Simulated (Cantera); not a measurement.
An adiabatic, constant-pressure homogeneous reactor starts with C2H4 : O2 : N2 = 1 : 1.36 : 16.4 (molar parts), equivalence ratio 2.2, at 1350 K and 101000 Pa. Integrator tolerance rtol = 1e-08.

Computed with Cantera and GRI-Mech 3.0 (53 species, 325 reactions). GRI-Mech 3.0 was tuned for natural gas; its chemistry of ethylene as a main component is partial and can be far from experiment.

What does this change do: 1.4 parts CO2 added?


```json
[
 {"quantity": "time of steepest temperature rise", "before": "0.102 ms", "after": "0.104 ms"},
 {"quantity": "temperature at 0.100 s", "before": "1967 K", "after": "1885 K"},
 {"quantity": "equilibrium temperature", "before": "1966 K", "after": "1884 K"},
 {"quantity": "x(C2H4) at 0.100 s", "before": "2.96e-7 (gas-phase equilibrium <1e-12)", "after": "2.03e-7 (gas-phase equilibrium <1e-12)"},
 {"quantity": "x(O2) at 0.100 s", "before": "7.49e-9 (gas-phase equilibrium 7.42e-9)", "after": "2.48e-8 (gas-phase equilibrium 2.98e-8)"},
 {"quantity": "x(C2H) at 0.100 s", "before": "2.99e-8 (gas-phase equilibrium <1e-12)", "after": "1.19e-8 (gas-phase equilibrium <1e-12)"},
 {"quantity": "x(NO2) at 0.100 s", "before": "1.38e-11 (gas-phase equilibrium <1e-12)", "after": "2.40e-11 (gas-phase equilibrium 1.62e-12)"},
 {"quantity": "x(HO2) at 0.100 s", "before": "3.47e-12 (gas-phase equilibrium 3.33e-12)", "after": "8.31e-12 (gas-phase equilibrium 9.39e-12)"}
]
```
